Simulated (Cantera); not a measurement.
**Thermodynamics of titanium nitride, carbide and oxide coatings, feed Ti(NMe2)4 + C3H8 + N2**

Input: 1 mol Ti(NMe2)4, 0.094 mol C3H8, 4.3 mol N2, at 0.0440 bar.

Method: chemical equilibrium by Gibbs-energy minimisation in Cantera with the NASA 1993 tables (ideal gas, pure condensed phases). Candidate condensed phases: C, C6H6, C7H8, C8H18, Ti, TiC, TiN; 93 gas species. The feed counts by its element totals alone. TiN, TiC: taken at fixed stoichiometry. Condensed phases not in the tables: solid solutions among these carbides, nitrides and lower oxides. Rates play no part.

From 802 °C to 1252 °C the condensed part is C(graphite) + TiN(s). From 1302 °C to 1402 °C the condensed part is C(graphite) + TiC(s).

| T (°C) | x H2 | x N2 | x HCN | x CH4 | x H | x HNC | n C(graphite) | n TiN(s) | n TiC(s) |
|---|---|---|---|---|---|---|---|---|---|
| 802 | 0.680 | 0.319 | 7.39e-6 | 0.000917 | 5.77e-8 | 1.82e-8 | 8.27 | 1.00 | 0 |
| 852 | 0.680 | 0.319 | 1.43e-5 | 0.000587 | 1.75e-7 | 4.76e-8 | 8.27 | 1.00 | 0 |
| 902 | 0.680 | 0.319 | 2.62e-5 | 0.000390 | 4.82e-7 | 1.15e-7 | 8.27 | 1.00 | 0 |
| 952 | 0.681 | 0.319 | 4.56e-5 | 0.000268 | 1.23e-6 | 2.58e-7 | 8.28 | 1.00 | 0 |
| 1002 | 0.681 | 0.319 | 7.59e-5 | 0.000189 | 2.90e-6 | 5.42e-7 | 8.28 | 1.00 | 0 |
| 1052 | 0.681 | 0.319 | 0.000122 | 0.000137 | 6.43e-6 | 1.08e-6 | 8.28 | 1.00 | 0 |
| 1102 | 0.681 | 0.319 | 0.000188 | 0.000101 | 1.35e-5 | 2.04e-6 | 8.28 | 1.00 | 0 |
| 1152 | 0.681 | 0.319 | 0.000282 | 7.68e-5 | 2.68e-5 | 3.69e-6 | 8.28 | 1.00 | 0 |
| 1202 | 0.681 | 0.319 | 0.000412 | 5.92e-5 | 5.10e-5 | 6.40e-6 | 8.27 | 1.00 | 0 |
| 1252 | 0.680 | 0.319 | 0.000586 | 4.65e-5 | 9.30e-5 | 1.07e-5 | 8.27 | 1.00 | 0 |
| 1302 | 0.662 | 0.337 | 0.000826 | 3.51e-5 | 0.000161 | 1.76e-5 | 7.27 | 0 | 1.00 |
| 1352 | 0.662 | 0.337 | 0.00113 | 2.83e-5 | 0.000274 | 2.76e-5 | 7.26 | 0 | 1.00 |
| 1402 | 0.661 | 0.336 | 0.00150 | 2.32e-5 | 0.000450 | 4.22e-5 | 7.25 | 0 | 1.00 |
x: gas mole fraction; n: condensed amount in mol.
